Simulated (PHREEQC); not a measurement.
LiOH is added in steps, without added water, to 1 kg of water holding 22 mmol/kgw NaBr, 2.4 mmol/kgw KCl and 0.6 mmol/kgw MgCl2, at 5 °C. Oxygen is held at 0.21 atm. No CO2 enters from the air. Nothing may precipitate in this run.

Base run: PHREEQC, ion-association model, wateq4f.dat. Each further column changes one thing. The table gives MgOH+ (mol/kgw).

| LiOH added (mol) | base | Debye-Hückel limiting law | Davies equation for every ion |
|---|---|---|---|
| 0 | 4.50e-9 | 4.04e-9 | 4.46e-9 |
| 0.0012 | 8.93e-5 | 7.81e-5 | 8.78e-5 |
| 0.0024 | 0.000156 | 0.000138 | 0.000153 |
| 0.0036 | 0.000207 | 0.000184 | 0.000204 |
| 0.0048 | 0.000247 | 0.000221 | 0.000243 |
| 0.006 | 0.000279 | 0.000252 | 0.000276 |
| 0.0072 | 0.000306 | 0.000277 | 0.000302 |
| 0.0084 | 0.000328 | 0.000298 | 0.000325 |
| 0.0096 | 0.000347 | 0.000317 | 0.000343 |

In at least one series the solution becomes supersaturated in solids that the run did not let form, among them Brucite. Constants without temperature data keep their 25 °C values here.
